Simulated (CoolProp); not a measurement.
Vapour-liquid equilibrium of R125 (1) + CF3OCH3 (HFE-143m) (2) at 253.1 K; x and y are mole fractions of (1).

The numbers come from the multi-fluid Helmholtz-energy mixture model, Lemmon 2005 and Akasaka 2012; pair parameters Bell 2016 in CoolProp.

```tsv
x	bubble pressure, mixture model (bar)	bubble pressure, Raoult's law (bar)	y, mixture model	y, Raoult's law
0.05	1.274	1.289	0.117	0.131
0.125	1.421	1.453	0.266	0.290
0.2	1.573	1.617	0.391	0.416
0.275	1.731	1.781	0.496	0.520
0.35	1.892	1.945	0.585	0.606
0.425	2.056	2.109	0.661	0.678
0.5	2.222	2.273	0.726	0.741
0.575	2.390	2.437	0.782	0.794
0.65	2.560	2.601	0.832	0.841
0.725	2.731	2.765	0.875	0.883
0.8	2.902	2.929	0.914	0.919
0.875	3.075	3.094	0.949	0.952
0.95	3.250	3.258	0.980	0.982
```

The largest gap from Raoult's law is -2.8 % in bubble pressure, at x = 0.275. No azeotrope shows between x = 0.05 and 0.95.

Pair parameters are fitted to limited data, so mixtures are less certain than the pure fluids.
